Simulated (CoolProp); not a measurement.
A single-stage vapour-compression cycle with the fluid: evaporating at 314.15 K (dew point), condensing at 347.15 K (bubble point), superheat 0 K, subcooling 2 K, compressor efficiency 0.9, no pressure losses. The same conditions are run with several fluids, on thermodynamics alone (safety and materials aside).

Computed with CoolProp (reference Helmholtz-energy equation of state of each fluid (hydrogen sulfide: Lemmon 2006; 1-butene: Lemmon 2005; R407C: Lemmon 2003; R1336mzz(E): Akasaka 2023; R227EA: Lemmon 2016; n-perfluoropentane: Gao 2022)). Blends and air are pseudo-pure fits.

```csv
fluid,cooling COP,pressure ratio,discharge temperature (K),refrigerating effect (kJ/kg),volumetric capacity (kJ/m³)
hydrogen sulfide,6.39,1.94,377.7,298,14900
1-butene,7.23,2.23,347.1,264,3020
R407C,5.05,2.34,362.3,[?],[?]
R1336mzz(E),6.84,[?],347.1,94.8,2210
R227EA,5.91,[?],347.2,61.2,3560
n-perfluoropentane,6.32,2.67,347.2,[?],956
```

What belongs in the gaps?


- R407C, refrigerating effect (kJ/kg): 106
- R407C, volumetric capacity (kJ/m³): 7430
- R1336mzz(E), pressure ratio: 2.50
- R227EA, pressure ratio: 2.26
- n-perfluoropentane, refrigerating effect (kJ/kg): 52.5

The compression ends wet for: 1-butene; R1336mzz(E); R227EA; n-perfluoropentane.
